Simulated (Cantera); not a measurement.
A closed system holds: 1 mol CH3F, 1.3 mol HCl, 4.7 mol H2, held at 3025 K and 45.0 mbar.

These are equilibrium values from Cantera (NASA tables, ideal gas, pure condensed phases), not measurements of a reactor. Candidate condensed phases: C, C6H6, C7H8, C8H18; 118 gas species. Rates play no part.

Base state: H 0.445, H2 0.306, HF 0.0907, HCl 0.0599, Cl 0.0591, C2H2 (acetylene) 0.0205, C3 0.00903, C2H 0.00529 (mole fractions); condensed: C(graphite).

Q: What changes in the equilibrium state with this change: temperature from 3025 K to 2598 K?

A: 
| species | before | after |
|---|---|---|
| H2 | 0.306 | 0.588 |
| H | 0.445 | 0.138 |
| HCl | 0.0599 | 0.128 |
| Cl | 0.0591 | 0.0211 |
| C2H2 (acetylene) | 0.0205 | 0.00946 |
| HF | 0.0907 | 0.115 |
| C5 | 0.000178 | 2.15e-7 |
| C4 | 3.28e-5 | 4.34e-8 |
| C2 | 0.000922 | 4.49e-6 |
| C3 | 0.00903 | 4.78e-5 |
| C | 0.00143 | 1.35e-5 |
| C(graphite), mol | 0.0633 | 0.828 |

Q: What changes in the equilibrium state with this change: CH3F replaced by CHF3?

A: 
| species | before | after |
|---|---|---|
| H | 0.445 | 0.358 |
| HF | 0.0907 | 0.285 |
| H2 | 0.306 | 0.198 |
| C2H2 (acetylene) | 0.0205 | 0.0133 |
| Cl | 0.0591 | 0.0690 |
| HCl | 0.0599 | 0.0562 |
| F | 0.000852 | 0.00333 |
| CF | 0.000104 | 0.000406 |
| C2HF | 4.37e-6 | 1.37e-5 |
| C(graphite), mol | 0.0633 | 0.287 |

Q: What changes in the equilibrium state with this change: pressure from 45.0 mbar to 8.60 Pa?

A: 
```json
[
 {"species": "H", "before": "0.445", "after": "0.805"},
 {"species": "Cl", "before": "0.0591", "after": "0.0780"},
 {"species": "C", "before": "0.00143", "after": "0.0508"},
 {"species": "H2", "before": "0.306", "after": "0.00192"},
 {"species": "HF", "before": "0.0907", "after": "0.0161"},
 {"species": "C2H2 (acetylene)", "before": "0.0205", "after": "5.95e-7"},
 {"species": "HCl", "before": "0.0599", "after": "0.000274"},
 {"species": "F", "before": "0.000852", "after": "0.0438"},
 {"species": "C4H2", "before": "0.000571", "after": "<1e-9"},
 {"species": "C2HCl", "before": "9.25e-5", "after": "1.96e-9"},
 {"species": "C(graphite), mol", "before": "0.0633", "after": "0"}
]
```
